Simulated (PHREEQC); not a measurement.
Predominance of As at 25 °C: total As 0.0007 mol/kgw, in an inert sodium salt; pH is set by adding NaOH or an inert acid, and the ionic strength runs from 0.10 to 0.25 mol/kgw over the map. No CO2 enters from the air. The second axis is pe, inside the stability field of water, with full redox equilibrium. Solids allowed: Arsenolite, As_native. Others were left out.  Each point names the form that holds most of the As.

Computed with PHREEQC (ion-association model, wateq4f.dat).

Problem. At pe = -4, how does the predominant form change with pH (grid from 5 to 13, step 1)?

Solution. As_native (solid) at pH 5 to 7; H3AsO3 (aq) at pH 8 to 9; HAsO4-2 at pH 10 to 11; AsO4-3 at pH 12 to 13.

Problem. At pe = 15, how does the predominant form change with pH (grid from 1 to 5, step 1)?

Solution. H3AsO4 (aq) at pH 1 to 2; H2AsO4- at pH 3 to 5.

Phases and species missing from the database can't appear, and slow reactions may keep a real system off this map.
